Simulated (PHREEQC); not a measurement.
# Hard or scaling water (model solution)

Dissolve 0.0055 mol/kgw SrCl2, 3.7e-06 mol/kgw CO2 and 0.085 mol/kgw MgSO4 at 43 °C. Closed to the air; pH follows from the charge balance.

The numbers come from PHREEQC with the ion-association model, phreeqc.dat.

Precipitation was switched off in this run.

### Question
What pH, specific conductance does the model give?

### Answer
pH 6.14; specific conductance 9980 µS/cm.

### Question
In which forms is C present?

### Answer
CO2 46 %, HCO3- 44 %, MgHCO3+ 7.8 %, SrHCO3+ 1.3 % of the C.

Saturation is exceeded, for instance for Celestite; the values hold only as long as no solid forms. Complexes and solids missing from the database can't appear. At this temperature some constants are extrapolated from 25 °C, and those without enthalpy data are left unchanged.
